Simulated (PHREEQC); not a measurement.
**Acid mine or pickling water**

A made-up water analysis in mg/kgw, 38 °C, pH 2.85, pe 12.6:

```
constituent  mg/kgw
-----------  ------
Na              206
K              2.81
Ca              607
Mg             88.1
Cl              272
S(6) as SO4    2040
Br              1.9
```

Valence states are taken as typed.

All values are PHREEQC results (ion-association model, phreeqc.dat), not measurements.

Q: Give the saturation index SI = log(IAP/K) of Gypsum (CaSO4:2H2O), Halite (NaCl), before anything precipitates. Which could form?

A: Gypsum -0.00; Halite -5.95. All of them are undersaturated. (pH 2.85.)

Constants without temperature data keep their 25 °C values here.
